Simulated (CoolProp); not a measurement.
n-dodecane at 304.56 K and 6.88 MPa is throttled through a valve to 1.42 MPa with no heat exchange. Each further row changes one setting.

Model: reference Helmholtz-energy equation of state, Lemmon 2004, in CoolProp. It is a short technical equation, of lower accuracy than the large ones.

```tsv
case	temperature change (K)	final density (kg/m³)
as stated	(withheld)	740
outlet pressure 0.426 MPa	(withheld)	(withheld)
outlet pressure 1.85 MPa	(withheld)	(withheld)
```

Question: Complete the blanks.

Answer: 
- as stated, temperature change (K): +2.3
- outlet pressure 0.426 MPa, temperature change (K): +2.7
- outlet pressure 0.426 MPa, final density (kg/m³): 739
- outlet pressure 1.85 MPa, temperature change (K): +2.1
- outlet pressure 1.85 MPa, final density (kg/m³): 741
